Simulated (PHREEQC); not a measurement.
Part of a PHREEQC output (ion-association model, phreeqc.dat) (species under 1e-09 mol/kgw left out):

```
Initial solution 1.

-----------------------------Solution composition------------------------------

	Elements           Molality       Moles

	C(4)              3.700e-03   3.700e-03
	N(-3)             7.400e-03   7.400e-03

----------------------------Description of solution----------------------------

                                       pH  =   9.201      Charge balance
                                       pe  =   4.000
    Specific Conductance (µS/cm,  25°C)  = 471
                        Density (g/cm³)  =   0.99716
                               Volume (L)  =   1.00320
                        Activity of water  =   1.000
                 Ionic strength (mol/kgw)  =   4.333e-03
                       Mass of water (kg)  =   1.000e+00
                 Total alkalinity (eq/kg)  =   7.400e-03
                       Total CO2 (mol/kg)  =   3.700e-03
                       Temperature (°C)  =  25.00
                  Electrical balance (eq)  =   8.725e-12
 Percent error, 100*(Cat-|An|)/(Cat+|An|)  =   0.00
                               Iterations  =   5
                                  Total H  = 1.110421e+02
                                  Total O  = 5.551733e+01

----------------------------Distribution of species----------------------------

                                               Log       Log       Log    mole V
   Species          Molality    Activity  Molality  Activity     Gamma  cm³/mol

   OH-             1.725e-05   1.606e-05    -4.763    -4.794    -0.031     -4.07
   H2O             5.551e+01   9.998e-01     1.744    -0.000     0.000     18.07
C(4)          3.700e-03
   HCO3-           3.385e-03   3.159e-03    -2.470    -2.500    -0.030     24.72
   CO3-2           3.101e-04   2.351e-04    -3.509    -3.629    -0.120     -5.14
   CO2             4.472e-06   4.477e-06    -5.349    -5.349     0.000     34.43
N(-3)         7.400e-03
   NH4+            4.023e-03   3.738e-03    -2.395    -2.427    -0.032     17.99
   NH3             3.377e-03   3.381e-03    -2.471    -2.471     0.000     24.42

------------------------------Saturation indices-------------------------------

  Phase               SI** log IAP   log K(298 K,   1 atm)

  CO2(g)           -3.88     -5.35   -1.47  CO2
  H2(g)           -26.45    -29.55   -3.10  H2
  H2O(g)           -1.50     -0.00    1.50  H2O
  NH3(g)           -4.27     -2.47    1.80  NH3
  O2(g)           -30.39    -33.28   -2.89  O2

**For a gas, SI = log10(fugacity). Fugacity = pressure * phi / 1 atm.
  For ideal gases, phi = 1.
```

Problem. What share of the N does its main species hold, and what mean charge does dissolved N carry?

Solution. NH4+ holds 54 % of the N; over all its species the charge per N is 0.54.

No solid was allowed to form. Rows of some solids may be left out of the saturation table. The pe isn't typed and stays at its default of 4, so the indices of metals, sulfur and redox gases mean little.
